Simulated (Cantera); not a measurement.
A perfectly stirred reactor is fed with CH4 : C2H6 : O2 : N2 = 1 : 0.036 : 3.27 : 12.3 (molar parts), at 4.93 atm; it is adiabatic with a 450 K inlet, and is followed from long to short residence time, starting on the burning branch (τ in s: 0.049, 0.016, 0.0053, 0.0017, 0.00057, 0.00019, 6.2e-05, 2e-05, 6.7e-06).

Cantera simulation using GRI-Mech 3.0 (53 species, 325 reactions); the numbers are that mechanism's predictions, not measurements.

x: mole fraction; the columns are a selection and need not sum to one.

```json
[
 {"τ (s)": "0.049", "T (K)": "1872", "x CH4": "7.37e-6", "x C2H6": "5.22e-8", "x O2": "0.0687", "x CH2CO": "7.81e-8", "x C2H2": "1.88e-7", "x H": "3.60e-6", "x H2O2": "(withheld)"},
 {"τ (s)": "0.016", "T (K)": "1869", "x CH4": "1.70e-5", "x C2H6": "1.32e-7", "x O2": "0.0688", "x CH2CO": "2.09e-7", "x C2H2": "3.79e-7", "x H": "7.95e-6", "x H2O2": "(withheld)"},
 {"τ (s)": "0.0053", "T (K)": "1863", "x CH4": "3.65e-5", "x C2H6": "3.09e-7", "x O2": "0.0690", "x CH2CO": "5.11e-7", "x C2H2": "6.47e-7", "x H": "2.02e-5", "x H2O2": "(withheld)"},
 {"τ (s)": "0.0017", "T (K)": "1851", "x CH4": "7.92e-5", "x C2H6": "7.17e-7", "x O2": "0.0694", "x CH2CO": "1.19e-6", "x C2H2": "9.92e-7", "x H": "5.55e-5", "x H2O2": "(withheld)"},
 {"τ (s)": "0.00057", "T (K)": "1827", "x CH4": "0.000172", "x C2H6": "1.62e-6", "x O2": "0.0706", "x CH2CO": "2.52e-6", "x C2H2": "1.36e-6", "x H": "0.000143", "x H2O2": "(withheld)"},
 {"τ (s)": "0.00019", "T (K)": "1777", "x CH4": "0.000430", "x C2H6": "4.16e-6", "x O2": "0.0735", "x CH2CO": "5.47e-6", "x C2H2": "1.85e-6", "x H": "0.000328", "x H2O2": "(withheld)"},
 {"τ (s)": "6.2e-5", "T (K)": "450", "x CH4": "0.0602", "x C2H6": "0.00217", "x O2": "0.197", "x CH2CO": "<1e-12", "x C2H2": "<1e-12", "x H": "<1e-12", "x H2O2": "<1e-12"},
 {"τ (s)": "2.0e-5", "T (K)": "450", "x CH4": "0.0602", "x C2H6": "0.00217", "x O2": "0.197", "x CH2CO": "<1e-12", "x C2H2": "<1e-12", "x H": "<1e-12", "x H2O2": "<1e-12"},
 {"τ (s)": "6.7e-6", "T (K)": "450", "x CH4": "0.0602", "x C2H6": "0.00217", "x O2": "0.197", "x CH2CO": "<1e-12", "x C2H2": "<1e-12", "x H": "<1e-12", "x H2O2": "<1e-12"}
]
```

Complete the blanks.


- 0.049, x H2O2: 1.23e-7
- 0.016, x H2O2: 1.70e-7
- 0.0053, x H2O2: 2.57e-7
- 0.0017, x H2O2: 4.04e-7
- 0.00057, x H2O2: 6.27e-7
- 0.00019, x H2O2: 9.89e-7
